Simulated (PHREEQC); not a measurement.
Part of a PHREEQC output (ion-association model, wateq4f.dat) (species under 1e-09 mol/kgw left out):

```
Initial solution 1.

-----------------------------Solution composition------------------------------

	Elements           Molality       Moles

	Al                3.100e-05   3.100e-05
	C(4)              6.200e-04   6.200e-04
	K                 1.240e-03   1.240e-03
	Na                3.100e-05   3.100e-05
	Tma               3.500e-03   3.500e-03

----------------------------Description of solution----------------------------

                                       pH  =  11.681      Charge balance
                                       pe  =   4.000
                        Activity of water  =   1.000
                 Ionic strength (mol/kgw)  =   5.367e-03
                       Mass of water (kg)  =   1.000e+00
                 Total alkalinity (eq/kg)  =   4.864e-03
                       Total CO2 (mol/kg)  =   6.200e-04
                       Temperature (°C)  =  20.00
                  Electrical balance (eq)  =  -3.044e-12
 Percent error, 100*(Cat-|An|)/(Cat+|An|)  =  -0.00
                               Iterations  =  11
                                  Total H  = 1.110161e+02
                                  Total O  = 5.551172e+01

----------------------------Distribution of species----------------------------

                                               Log       Log       Log    mole V
   Species          Molality    Activity  Molality  Activity     Gamma  cm³/mol

   OH-             3.524e-03   3.257e-03    -2.453    -2.487    -0.034     (0)
   H2O             5.551e+01   9.998e-01     1.744    -0.000     0.000     18.05
Al            3.100e-05
   Al(OH)4-        3.100e-05   2.870e-05    -4.509    -4.542    -0.033     (0)
C(4)          6.200e-04
   CO3-2           5.963e-04   4.408e-04    -3.225    -3.356    -0.131     (0)
   HCO3-           2.353e-05   2.182e-05    -4.628    -4.661    -0.033     (0)
   NaCO3-          1.954e-07   1.812e-07    -6.709    -6.742    -0.033     (0)
K             1.240e-03
   K+              1.240e-03   1.146e-03    -2.907    -2.941    -0.034     (0)
Na            3.100e-05
   Na+             3.080e-05   2.852e-05    -4.511    -4.545    -0.033     (0)
   NaCO3-          1.954e-07   1.812e-07    -6.709    -6.742    -0.033     (0)
Tma           3.500e-03
   Tma+            3.500e-03   3.238e-03    -2.456    -2.490    -0.034     (0)

------------------------------Saturation indices-------------------------------

  Phase               SI** log IAP   log K(293 K,   1 atm)

  Al(OH)3(a)       -4.16      6.97   11.13  Al(OH)3
  Boehmite         -1.96      6.97    8.94  AlOOH
  CO2(g)           -8.55     -9.96   -1.41  CO2
  Diaspore         -0.22      6.97    7.19  AlOOH
  Gibbsite         -1.42      6.97    8.40  Al(OH)3
  H2(g)           -31.36    -34.49   -3.13  H2
  H2O(g)           -1.64     -0.00    1.64  H2O
  Nahcolite        -8.61     -9.21   -0.59  NaHCO3
  Natron          -10.94    -12.45   -1.51  Na2CO3:10H2O
  O2(g)           -22.19    -25.04   -2.85  O2
  Thermonatrite   -12.61    -12.45    0.16  Na2CO3:H2O
  Trona           -21.08    -21.65   -0.57  NaHCO3:Na2CO3:2H2O

**For a gas, SI = log10(fugacity). Fugacity = pressure * phi / 1 atm.
  For ideal gases, phi = 1.
```

Q: What share of the C does its main species hold, and what mean charge does dissolved C carry?

A: CO3-2 holds 96 % of the C; over all its species the charge per C is -1.96.

Precipitation was switched off in this run. (CH3)4N+ isn't in the database: it is added as a free cation with an ion size of 4 Å. Rows of some solids may be left out of the saturation table. The pe isn't typed and stays at its default of 4, so the indices of metals, sulfur and redox gases mean little.
